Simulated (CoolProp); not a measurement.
The fluid at 387.3 K and 0.343 MPa is compressed adiabatically to 1.16 MPa with isentropic efficiency 1. The same conditions are run with several fluids, on thermodynamics alone (safety and materials aside).

Values from CoolProp's reference Helmholtz-energy equation of state of each fluid (carbonyl sulfide: Lemmon 2006; R142b: Lemmon 2006; CHF3 (R23): Penoncello 2003; isobutene: Lemmon 2005).

Problem. Rank carbonyl sulfide, R142b, CHF3 (R23), isobutene by work (kJ/kg), highest first.

Solution. carbonyl sulfide (71.5), isobutene (68.8), CHF3 (R23) (60.2), R142b (38.9)

```
fluid             final temperature (K)  final density (kg/m³)
----------------  ---------------------  ---------------------
carbonyl sulfide                  483.2                   17.9
R142b                             432.7                   35.5
CHF3 (R23)                        457.0                   21.8
isobutene                         428.3                   20.3
```
